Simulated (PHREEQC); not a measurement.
Consider water at 25 °C with 0.86 mmol/kgw CaSO4, 60 mmol/kgw Na2HPO4 and 0.89 mmol/kgw NaCl. Closed to the air; pH follows from the charge balance.

All values are PHREEQC results (ion-association model, wateq4f.dat), not measurements.

Problem. Give the saturation index SI = log(IAP/K) of Halite (NaCl), Mirabilite (Na2SO4:10H2O), Gypsum (CaSO4:2H2O), Hydroxyapatite (Ca5(PO4)3OH), before anything precipitates. Which could form?

Solution. Halite -5.83; Mirabilite -4.66; Gypsum -3.62; Hydroxyapatite +10.55. Supersaturated: Hydroxyapatite. (pH 8.79.)

H3PO4, which wateq4f.dat lacks, is added to it with the constant of phreeqc.dat.
